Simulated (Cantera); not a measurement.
A freely propagating, adiabatic, planar premixed flame of C₂H₆ : O₂ : N₂ = 1 : 2.5 : 9.4 (molar parts), unburnt at 523 K and 760 Torr; mixture-averaged transport, grid criteria slope 0.08 and curve 0.16, no radiation.

Cantera simulation using GRI-Mech 3.0 (53 species, 325 reactions); the numbers are that mechanism's predictions, not measurements. Burning velocities carry a grid error of a few per cent, more on coarse grids.

Q: What does this change do: inlet temperature 523 to 375 K?

A: 
```
quantity                     before      after
------------------------  ---------  ---------
laminar burning velocity  77.9 cm/s  39.9 cm/s
thermal thickness          0.373 mm   0.466 mm
peak x(CO)                   0.0971     0.0946
peak x(HO₂)                0.000397   0.000373
peak x(C₂H₂)                0.00435    0.00404
peak x(CH₂)                0.000102    7.13e-5
```
